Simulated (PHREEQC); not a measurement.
Part of a PHREEQC output (ion-association model, wateq4f.dat) (species under 1e-09 mol/kgw left out):

```
Initial solution 1.

-----------------------------Solution composition------------------------------

	Elements           Molality       Moles

	Cl                2.800e-03   2.800e-03
	F                 7.200e-03   7.200e-03
	K                 9.328e-01   9.328e-01
	Na                7.200e-03   7.200e-03
	P                 9.300e-01   9.300e-01

----------------------------Description of solution----------------------------

                                       pH  =   4.222      Charge balance
                                       pe  =   4.000
                        Activity of water  =   0.968
                 Ionic strength (mol/kgw)  =   9.427e-01
                       Mass of water (kg)  =   1.000e+00
                 Total alkalinity (eq/kg)  =  -1.847e-10
                       Temperature (°C)  =  25.00
                  Electrical balance (eq)  =   1.563e-09
 Percent error, 100*(Cat-|An|)/(Cat+|An|)  =   0.00
                               Iterations  =  10
                                  Total H  = 1.128724e+02
                                  Total O  = 5.922622e+01

----------------------------Distribution of species----------------------------

                                               Log       Log       Log    mole V
   Species          Molality    Activity  Molality  Activity     Gamma  cm³/mol

   H+              8.055e-05   6.000e-05    -4.094    -4.222    -0.128      0.00
   H2O             5.551e+01   9.681e-01     1.744    -0.014     0.000     18.07
Cl            2.800e-03
   Cl-             2.800e-03   1.688e-03    -2.553    -2.773    -0.220     (0)
F             7.200e-03
   F-              6.880e-03   4.014e-03    -2.162    -2.396    -0.234     (0)
   HF              2.907e-04   3.612e-04    -3.536    -3.442     0.094     (0)
   HF2-            9.536e-06   5.564e-06    -5.021    -5.255    -0.234     (0)
   NaF             9.520e-06   1.183e-05    -5.021    -4.927     0.094     (0)
   H2F2            2.737e-07   3.400e-07    -6.563    -6.468     0.094     (0)
K             9.328e-01
   K+              9.318e-01   5.616e-01    -0.031    -0.251    -0.220     (0)
   KHPO4-          1.044e-03   6.865e-04    -2.981    -3.163    -0.182     (0)
Na            7.200e-03
   Na+             7.181e-03   5.120e-03    -2.144    -2.291    -0.147     (0)
   NaF             9.520e-06   1.183e-05    -5.021    -4.927     0.094     (0)
   NaHPO4-         9.515e-06   6.259e-06    -5.022    -5.204    -0.182     (0)
P             9.300e-01
   H2PO4-          9.210e-01   6.058e-01    -0.036    -0.218    -0.182     (0)
   H3PO4           4.308e-03   5.352e-03    -2.366    -2.271     0.094     (0)
   HPO4-2          3.636e-03   6.269e-04    -2.439    -3.203    -0.763     (0)
   KHPO4-          1.044e-03   6.865e-04    -2.981    -3.163    -0.182     (0)
   NaHPO4-         9.515e-06   6.259e-06    -5.022    -5.204    -0.182     (0)

------------------------------Saturation indices-------------------------------

  Phase               SI** log IAP   log K(298 K,   1 atm)

  H2(g)           -16.44    -19.59   -3.15  H2
  H2O(g)           -1.52     -0.01    1.51  H2O
  Halite           -6.65     -5.06    1.58  NaCl
  O2(g)           -50.33    -53.22   -2.89  O2

**For a gas, SI = log10(fugacity). Fugacity = pressure * phi / 1 atm.
  For ideal gases, phi = 1.
```

What share of the F does its main species hold, and what mean charge does dissolved F carry?

F- holds 96 % of the F; over all its species the charge per F is -0.96.

Precipitation was switched off in this run. Caution: at this ionic strength the ion-association model is outside its range; a Pitzer model would be the better tool where its parameters exist. H3PO4, which wateq4f.dat lacks, is added to it with the constant of phreeqc.dat. Rows of some solids may be left out of the saturation table. The pe isn't typed and stays at its default of 4, so the indices of metals, sulfur and redox gases mean little.
